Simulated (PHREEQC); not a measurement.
PHREEQC input (ion-association model, phreeqc.dat):

```
SOLUTION_MASTER_SPECIES
  Tma  Tma+  0  Tma  74.145  # tetramethylammonium, taken as a free cation
SOLUTION_SPECIES
  Tma+ = Tma+
    -log_k 0
    -gamma 4.0 0
SOLUTION 1
  temp 25
  units mol/kgw
  pH 7 charge
  F 0.204456
  Tma 5.6e-05
  Si 0.034
  P 0.0006
END
```

Output (species under 1e-12 mol/kgw left out):

```
Initial solution 1.

-----------------------------Solution composition------------------------------

	Elements           Molality       Moles

	F                 2.045e-01   2.045e-01
	P                 6.000e-04   6.000e-04
	Si                3.400e-02   3.400e-02
	Tma               5.600e-05   5.600e-05

----------------------------Description of solution----------------------------

                                       pH  =   1.265      Charge balance
                                       pe  =   4.000
    Specific Conductance (µS/cm,  25°C)  = 19185
                        Density (g/cm³)  =   1.00047
                               Volume (L)  =   1.00458
                        Activity of water  =   0.998
                 Ionic strength (mol/kgw)  =   9.858e-02
                       Mass of water (kg)  =   1.000e+00
                 Total alkalinity (eq/kg)  =  -2.050e-01
                       Temperature (°C)  =  25.00
                  Electrical balance (eq)  =   6.160e-12
 Percent error, 100*(Cat-|An|)/(Cat+|An|)  =   0.00
                               Iterations  =  26
                                  Total H  = 1.110923e+02
                                  Total O  = 5.551346e+01

----------------------------Distribution of species----------------------------

                                               Log       Log       Log    mole V
   Species          Molality    Activity  Molality  Activity     Gamma  cm³/mol

   H+              6.573e-02   5.429e-02    -1.182    -1.265    -0.083      0.00
   H2O             5.551e+01   9.982e-01     1.744    -0.001     0.000     18.07
F             2.045e-01
   SiF6-2          3.279e-02   1.239e-02    -1.484    -1.907    -0.423     43.64
   HF              7.595e-03   7.769e-03    -2.119    -2.110     0.010     12.50
   F-              1.251e-04   9.541e-05    -3.903    -4.020    -0.118     -1.05
   HF2-            3.637e-06   2.844e-06    -5.439    -5.546    -0.107     22.33
P             6.000e-04
   H3PO4           5.163e-04   5.281e-04    -3.287    -3.277     0.010     47.41
   H2PO4-          8.372e-05   6.607e-05    -4.077    -4.180    -0.103     33.58
   HPO4-2          1.999e-10   7.556e-11    -9.699   -10.122    -0.423      7.78
Si            3.400e-02
   SiF6-2          3.279e-02   1.239e-02    -1.484    -1.907    -0.423     43.64
   H4SiO4          1.212e-03   1.240e-03    -2.917    -2.907     0.010     52.08
   H3SiO4-         4.371e-12   3.367e-12   -11.359   -11.473    -0.113     28.24
Tma           5.600e-05
   Tma+            5.600e-05   4.313e-05    -4.252    -4.365    -0.113     (0)

------------------------------Saturation indices-------------------------------

  Phase               SI** log IAP   log K(298 K,   1 atm)

  Chalcedony        0.65     -2.91   -3.55  SiO2
  H2(g)           -10.58    -13.68   -3.10  H2
  H2O(g)           -1.50     -0.00    1.50  H2O
  O2(g)           -62.13    -65.02   -2.89  O2
  Quartz            1.08     -2.91   -3.98  SiO2
  SiO2(a)          -0.19     -2.91   -2.71  SiO2

**For a gas, SI = log10(fugacity). Fugacity = pressure * phi / 1 atm.
  For ideal gases, phi = 1.
```

This is a speciation only: nothing precipitates in the calculation. Examples of supersaturated solids here: Quartz (slow to form), Chalcedony (slow to form). Others may be too. (CH3)4N+ isn't in the database: it is added as a free cation with an ion size of 4 Å. SiF6-2 is the database's only silicon fluoride. Rows of some solids may be left out of the saturation table. The pe isn't typed and stays at its default of 4, so the indices of metals, sulfur and redox gases mean little. The printed conductance leaves out ions that have no diffusion coefficient in the database.
